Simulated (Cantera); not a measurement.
Input: 1 mol CH2F2, a varied amount of Si, 0.77 mol H2, held at 0.0710 bar.

These are equilibrium values from Cantera (NASA tables, ideal gas, pure condensed phases), not measurements of a reactor. Candidate condensed phases: C, C6H6, C7H8, C8H18, Si, SiC; 113 gas species. Mutual solubility and eutectic melting of coexisting phases are not modelled. The tables' values for SiF2, SiF3 are old estimates. Rates play no part.

What condenses at these points (T in K, n(Si) in mol): (1323, 1.1); (1823, 0.87); (1123, 1.6); (2123, 0.71); (2023, 1.6); (1323, 0.25); (1723, 1.1)?


```csv
T (K),n(Si) in mol,condensed phases,Si condensed (%)
1323,1.1,C + SiC,54.4
1823,0.87,C + SiC,38.7
1123,1.6,Si + SiC,68.1
2123,0.71,C + SiC,13.4
2023,1.6,SiC,62.4
1323,0.25,C,0.0
1723,1.1,C + SiC,52.9
```
